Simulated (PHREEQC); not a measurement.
Part of a PHREEQC output (Pitzer model, pitzer.dat) (species under 1e-09 mol/kgw left out):

```
Initial solution 1.

-----------------------------Solution composition------------------------------

	Elements           Molality       Moles

	C(4)              1.296e-02   1.296e-02  Equilibrium with CO2(g)
	Cl                3.400e+00   3.400e+00
	K                 3.400e+00   3.400e+00
	S(6)              4.700e-01   4.700e-01

----------------------------Description of solution----------------------------

                                       pH  =   0.086      Charge balance
                                       pe  =   4.000
    Specific Conductance (µS/cm,  55°C)  = 490716
                        Density (g/cm³)  =   1.13835
                               Volume (L)  =   1.14213
                        Activity of water  =   0.868
                 Ionic strength (mol/kgw)  =   3.949e+00
                       Mass of water (kg)  =   1.000e+00
                 Total alkalinity (eq/kg)  =  -9.400e-01
                       Total CO2 (mol/kg)  =   1.296e-02
                       Temperature (°C)  =  55.00
                  Electrical balance (eq)  =  -1.482e-10
 Percent error, 100*(Cat-|An|)/(Cat+|An|)  =  -0.00
                               Iterations  =  23
                         Gamma iterations  =   5
                      Osmotic coefficient  =   1.00552
                         Density of water  =   0.98569
                                  Total H  = 1.119524e+02
                                  Total O  = 5.741213e+01

----------------------------Distribution of species----------------------------

                                                    MacInnes  MacInnes
                                MacInnes       Log       Log       Log    mole V
   Species          Molality    Activity  Molality  Activity     Gamma  cm³/mol

   H+              5.094e-01   8.201e-01    -0.293    -0.086     0.207      0.00
   H2O             5.551e+01   8.684e-01     1.744    -0.061     0.000     18.28
C(4)          1.296e-02
   CO2             1.296e-02   1.776e-02    -1.887    -1.751     0.137     35.92
   HCO3-           1.769e-08   9.962e-09    -7.752    -8.002    -0.249     32.86
Cl            3.400e+00
   Cl-             3.400e+00   2.021e+00     0.531     0.306    -0.226     20.10
K             3.400e+00
   K+              3.400e+00   2.085e+00     0.531     0.319    -0.212     11.54
S(6)          4.700e-01
   HSO4-           4.306e-01   1.644e-01    -0.366    -0.784    -0.418     43.20
   SO4-2           3.939e-02   8.787e-04    -1.405    -3.056    -1.652     24.68

------------------------------Saturation indices-------------------------------

  Phase               SI** log IAP   log K(328 K,   1 atm)

  Arcanite         -0.82     -2.42   -1.60  K2SO4
  CO2(g)           -0.00     -1.75   -1.75  CO2	 Pressure   1.0 atm, phi 0.996
  H2O(g)           -0.87     -0.06    0.81  H2O
  Kalicinite       -7.91    -17.85   -9.94  KHCO3
  Misenite         -8.55    -19.36  -10.81  K8H6(SO4)7
  Sylvite          -0.52      0.62    1.15  KCl

**For a gas, SI = log10(fugacity). Fugacity = pressure * phi / 1 atm.
  For ideal gases, phi = 1.
```

Q: What share of the S does its main species hold, and what mean charge does dissolved S carry?

A: HSO4- holds 92 % of the S; over all its species the charge per S is -1.08.

This is a speciation only: nothing precipitates in the calculation. Species that the database lacks are ignored. In brines, pH and single-ion activities rest on the MacInnes convention. Constants without temperature data keep their 25 °C values here. Rows of some solids may be left out of the saturation table. The pe isn't typed and stays at its default of 4, so the indices of metals, sulfur and redox gases mean little. Solids whose constants lack an enthalpy keep their 25 °C log K in the table.
